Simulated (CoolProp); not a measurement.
Isopentane at 398.92 K and 0.763 MPa is compressed adiabatically to 4.91 MPa with isentropic efficiency 0.7. Each further row changes one setting.

Values from CoolProp's reference Helmholtz-energy equation of state, Lemmon 2006. It is a short technical equation, of lower accuracy than the large ones.

| case | work (kJ/kg) | final temperature (K) | final density (kg/m³) |
|---|---|---|---|
| as stated | 83.5 | 490.7 | 223 |
| efficiency 1 | 58.4 | 486.6 | 253 |
| efficiency 0.65 | 89.9 | 491.8 | 216 |
